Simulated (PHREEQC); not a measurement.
Predominance of Ca at 25 °C: total Ca 7e-08 mol/kgw, S(6) 0.014, in an inert sodium salt; pH is set by adding NaOH or an inert acid, and the ionic strength runs from 0.055 to 0.36 mol/kgw over the map. No CO2 enters from the air. The second axis is log10 of total P in mol/kgw; Ca is present as Ca, under 0.21 atm of O2. Only these solids could form: Gypsum, Portlandite, Hydroxyapatite.  Each point names the form that holds most of the Ca.

Model: ion-association model, wateq4f.dat, run in PHREEQC.

Task: Which form predominates at each of these points? (1) pH 9, log total P -1.2; (2) pH 9, log total P -1.7; (3) pH 1.5, log total P -7.2; (4) pH 7.5, log total P -1.2; (5) pH 7.5, log total P -6.7.

Result: (1) CaPO4-; (2) CaPO4-; (3) Ca+2; (4) CaHPO4 (aq); (5) Ca+2.

Phases and species missing from the database can't appear, and slow reactions may keep a real system off this map. H3PO4, which wateq4f.dat lacks, is added to it with the constant of phreeqc.dat.
